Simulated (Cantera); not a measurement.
What does this Cantera script print?

```python
import numpy as np
import cantera as ct

gas_names = """
    CL2 O3 CL
""".split()
cond_names = """
    SrO(s) SrO(L) SrCL2(a) SrCL2(b) SrCL2(L) Sr(a) Sr(b) Sr(L)
""".split()


def load(file, names, dense=False):
    # The tables refer to 1 bar. Condensed volumes are neglected.
    table = {s.name: s for s in ct.Species.list_from_file(file)}
    out = []
    for n in names:
        d = dict(table[n].input_data)
        d["thermo"] = dict(d["thermo"], **{"reference-pressure": 1e5})
        if dense:
            d["equation-of-state"] = {"model": "constant-volume", "density": "1e6 g/cm^3"}
        out.append(ct.Species.from_dict(d))
    return out


species = {s.name: s for s in load("nasa_gas.yaml", gas_names) + load("nasa_condensed.yaml", cond_names)}
# Each term lists the table entries of one substance; the one whose range holds T is used.
reactions = {
    '3 Cl2(g) + 3 SrO = O3(g) + 3 SrCl2':
        [(-3, ['CL2']), (-3, ['SrO(s)', 'SrO(L)']), (1, ['O3']), (3, ['SrCL2(a)', 'SrCL2(b)', 'SrCL2(L)'])],
    'SrCl2 = 2 Cl(g) + Sr':
        [(-1, ['SrCL2(a)', 'SrCL2(b)', 'SrCL2(L)']), (2, ['CL']), (1, ['Sr(a)', 'Sr(b)', 'Sr(L)'])],
}


def pick(names, T):
    return next(species[n] for n in names if species[n].thermo.min_temp <= T <= species[n].thermo.max_temp)


results = []
for label, terms in reactions.items():
    print(label)
    print("     T/K   dH/kJ  dS/(J/K)   dG/kJ   log10 K")
    for T in [300, 425, 575, 725, 875, 1025, 1175]:
        used = [(nu, pick(names, T)) for nu, names in terms]
        dH = sum(nu * s.thermo.h(T) for nu, s in used) / 1e6
        dS = sum(nu * s.thermo.s(T) for nu, s in used) / 1e3
        dG = dH - T * dS / 1e3
        logK = -dG * 1e6 / (ct.gas_constant * T * np.log(10))
        results.append((label, T, dH, dS, dG, logK, [s.name for _, s in used]))
        print(f"{T:8g} {dH:8.1f} {dS:8.1f} {dG:8.1f} {logK:8.2f}")
```

It prints:

```
3 Cl2(g) + 3 SrO = O3(g) + 3 SrCl2
     T/K   dH/kJ  dS/(J/K)   dG/kJ   log10 K
     300   -568.6   -252.2   -492.9    85.83
     425   -565.0   -242.2   -462.1    56.79
     575   -560.3   -232.7   -426.5    38.74
     725   -554.5   -223.8   -392.2    28.26
     875   -546.6   -213.9   -359.4    21.45
    1025   -515.3   -182.1   -328.7    16.75
    1175   -446.9   -121.6   -304.0    13.51
SrCl2 = 2 Cl(g) + Sr
     T/K   dH/kJ  dS/(J/K)   dG/kJ   log10 K
     300   1071.5    270.5    990.3  -172.42
     425   1070.7    268.5    956.6  -117.57
     575   1069.6    266.4    916.5   -83.26
     725   1068.2    264.1    876.7   -63.16
     875   1066.7    262.2    837.2   -49.98
    1025   1056.3    251.7    798.4   -40.68
    1175   1042.2    239.9    760.4   -33.80
```

Standard-state values (1 bar) from the NASA 1993 polynomials, evaluated with Cantera. Condensed species are held in their standard states even where they would react or evaporate.
